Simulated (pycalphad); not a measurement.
Source of the numbers: pycalphad with the COST 507 light-alloy database (1999); pressure 1 atm. No gas phase is included, though pure Mg would boil below 1650 K. The data set is of 1999 and partly superseded. The system is extrapolated from its subsystems; higher-order compounds may be missing. Diffusion is slow at the low end, where real alloys seldom reach equilibrium.

Molar enthalpy of Mg-4.705Si-25.06Cu-9.73Al (wt.%) in equilibrium (SER reference):

```tsv
T (K)	H (kJ/mol)	phases
1650	45.19	LIQUID
1575	42.69	LIQUID
1500	40.19	LIQUID
1425	37.69	LIQUID
1350	35.18	LIQUID
1275	32.69	LIQUID
1200	30.19	LIQUID
1125	27.71	LIQUID
1050	25.23	LIQUID
1000	23.58	LIQUID
975	22.75	LIQUID
900	18.71	LIQUID + MG2SI
825	14.59	LIQUID + MG2SI + LAVES_C15
775	4.61	HCP_A3 + LAVES_C15 + MG2SI
750	3.85	HCP_A3 + LAVES_C15 + MG2SI
675	1.25	HCP_A3 + LAVES_C15 + LAVES_C36 + MG2SI
600	-1.19	HCP_A3 + LAVES_C36 + MG2SI + LAVES_C15
525	-3.27	HCP_A3 + LAVES_C36 + MG2SI
450	-5.26	HCP_A3 + LAVES_C36 + MG2SI
375	-7.18	HCP_A3 + LAVES_C36 + MG2SI
```

Cooling from 975 K to 775 K, across the freezing range, releases 18.1 kJ/mol, or 619 J/g. The slope is 33 J/(mol K) in the liquid and 30 J/(mol K) just below the solidus, where it includes any heat of precipitation. Liquidus 969 K, solidus 784 K. Changes were sought between steps of 25 K, so a narrower field can be missed.

Database names, with the compositions (at.%) that they take in these runs: MG2SI: Mg 67 Si 33; LAVES_C15: Cu 37-39 Mg 33 Al 27-30; LAVES_C36: Cu 33-35 Mg 33 Al 32. HCP_A3 is hcp.
